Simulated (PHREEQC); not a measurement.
Part of a PHREEQC output (ion-association model, phreeqc.dat) (species under 1e-09 mol/kgw left out):

```
Initial solution 1.

-----------------------------Solution composition------------------------------

	Elements           Molality       Moles

	Al                6.270e-06   6.270e-06
	B                 1.730e-04   1.730e-04
	Ca                6.080e-03   6.080e-03
	Cl                5.178e-03   5.178e-03  Charge balance
	K                 1.390e-03   1.390e-03
	Mg                1.540e-03   1.540e-03
	Na                8.350e-04   8.350e-04
	S(6)              7.660e-03   7.660e-03

----------------------------Description of solution----------------------------

                                       pH  =   2.680
                                       pe  =   8.100
    Specific Conductance (µS/cm,  20°C)  = 2222
                        Density (g/cm³)  =   0.99937
                               Volume (L)  =   1.00191
                        Activity of water  =   1.000
                 Ionic strength (mol/kgw)  =   2.772e-02
                       Mass of water (kg)  =   1.000e+00
                 Total alkalinity (eq/kg)  =  -3.014e-03
                       Temperature (°C)  =  20.00
                  Electrical balance (eq)  =  -5.568e-16
 Percent error, 100*(Cat-|An|)/(Cat+|An|)  =  -0.00
                               Iterations  =   9
                                  Total H  = 1.110160e+02
                                  Total O  = 5.553738e+01

----------------------------Distribution of species----------------------------

                                               Log       Log       Log    mole V
   Species          Molality    Activity  Molality  Activity     Gamma  cm³/mol

   H+              2.379e-03   2.089e-03    -2.624    -2.680    -0.056      0.00
   H2O             5.551e+01   9.996e-01     1.744    -0.000     0.000     18.05
Al            6.270e-06
   AlSO4+          4.437e-06   3.797e-06    -5.353    -5.421    -0.068     (0)
   Al+3            1.434e-06   4.449e-07    -5.844    -6.352    -0.508    -41.26
   Al(SO4)2-       3.951e-07   3.381e-07    -6.403    -6.471    -0.068     (0)
   AlOH+2          2.770e-09   1.522e-09    -8.557    -8.818    -0.260    -27.22
   AlHSO4+2        1.263e-09   6.753e-10    -8.899    -9.171    -0.272     (0)
B             1.730e-04
   H3BO3           1.730e-04   1.741e-04    -3.762    -3.759     0.003     38.83
Ca            6.080e-03
   Ca+2            4.774e-03   2.623e-03    -2.321    -2.581    -0.260    -17.83
   CaSO4           1.286e-03   1.295e-03    -2.891    -2.888     0.003      7.30
   CaHSO4+         1.941e-05   1.660e-05    -4.712    -4.780    -0.068     (0)
Cl            5.178e-03
   Cl-             5.178e-03   4.409e-03    -2.286    -2.356    -0.070     18.03
K             1.390e-03
   K+              1.365e-03   1.161e-03    -2.865    -2.935    -0.070      8.95
   KSO4-           2.500e-05   2.152e-05    -4.602    -4.667    -0.065     34.08
Mg            1.540e-03
   Mg+2            1.159e-03   6.465e-04    -2.936    -3.189    -0.254    -21.27
   MgSO4           3.809e-04   3.833e-04    -3.419    -3.416     0.003      5.63
Na            8.350e-04
   Na+             8.235e-04   7.064e-04    -3.084    -3.151    -0.067     -1.57
   NaSO4-          1.148e-05   9.884e-06    -4.940    -5.005    -0.065     15.03
S(6)          7.660e-03
   SO4-2           5.316e-03   2.883e-03    -2.274    -2.540    -0.266     14.28
   CaSO4           1.286e-03   1.295e-03    -2.891    -2.888     0.003      7.30
   HSO4-           6.155e-04   5.263e-04    -3.211    -3.279    -0.068     40.03
   MgSO4           3.809e-04   3.833e-04    -3.419    -3.416     0.003      5.63
   KSO4-           2.500e-05   2.152e-05    -4.602    -4.667    -0.065     34.08
   CaHSO4+         1.941e-05   1.660e-05    -4.712    -4.780    -0.068     (0)
   NaSO4-          1.148e-05   9.884e-06    -4.940    -5.005    -0.065     15.03
   AlSO4+          4.437e-06   3.797e-06    -5.353    -5.421    -0.068     (0)
   Al(SO4)2-       3.951e-07   3.381e-07    -6.403    -6.471    -0.068     (0)
   AlHSO4+2        1.263e-09   6.753e-10    -8.899    -9.171    -0.272     (0)

------------------------------Saturation indices-------------------------------

  Phase               SI** log IAP   log K(293 K,   1 atm)

  Al(OH)3(a)       -9.44      1.69   11.13  Al(OH)3
  Alunite         -10.22    -10.99   -0.77  KAl3(SO4)2(OH)6
  Gibbsite         -6.71      1.69    8.40  Al(OH)3
  Gypsum           -0.54     -5.12   -4.58  CaSO4:2H2O
  H2(g)           -21.60    -24.69   -3.09  H2
  H2O(g)           -1.63     -0.00    1.63  H2O
  Halite           -7.07     -5.51    1.57  NaCl
  O2(g)           -41.79    -44.65   -2.85  O2
  Sylvite          -6.17     -5.29    0.87  KCl

**For a gas, SI = log10(fugacity). Fugacity = pressure * phi / 1 atm.
  For ideal gases, phi = 1.
```

What share of the Na does its main species hold, and what mean charge does dissolved Na carry?

Na+ holds 99 % of the Na; over all its species the charge per Na is 0.97.

This is a speciation only: nothing precipitates in the calculation. Complexes and solids missing from the database can't appear. Rows of some solids may be left out of the saturation table.
